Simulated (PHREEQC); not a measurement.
Solution (25 °C): 0.0038 mol ZnCl2 and 0.033 mol H3BO3 per kg of water. Closed to the air; pH follows from the charge balance.

Equilibrium calculation in PHREEQC: ion-association model, wateq4f.dat.

Give the saturation index SI = log(IAP/K) of Zn(OH)2-e (Zn(OH)2), Zincite(c) (ZnO), before anything precipitates. Which could form?

Zn(OH)2-e -3.46; Zincite(c) -3.10. All of them are undersaturated. (pH 5.32.)

A positive SI says that a solid can form, not how fast.
